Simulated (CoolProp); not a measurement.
Properties of CF3OCH3 (HFE-143m) along the isobar 5.97 MPa (Tc = 104.8 °C, pc = 3.645 MPa, ω = 0.289).

Computed with CoolProp (reference Helmholtz-energy equation of state, Akasaka 2012).

```tsv
T (°C)	phase	speed of sound (m/s)	expansivity (1/kK)	fugacity coefficient
15.45	liquid	592.6	2.476	0.07816
31.95	liquid	?	2.780	?
48.35	liquid	465.5	?	?
64.75	liquid	401.2	?	0.2399
81.15	liquid	335.5	?	?
97.55	liquid	267.8	6.940	0.3973
114.05	supercritical	195.8	12.20	?
130.45	supercritical	132.7	26.56	0.5626
146.85	supercritical	129.2	18.38	0.6264
```

Q: Some entries are withheld; supply them.

A: 
- 31.95, speed of sound (m/s): 529.0
- 31.95, fugacity coefficient: 0.1206
- 48.35, expansivity (1/kK): 3.210
- 48.35, fugacity coefficient: 0.1746
- 64.75, expansivity (1/kK): 3.857
- 81.15, expansivity (1/kK): 4.920
- 81.15, fugacity coefficient: 0.3150
- 114.05, fugacity coefficient: 0.4828
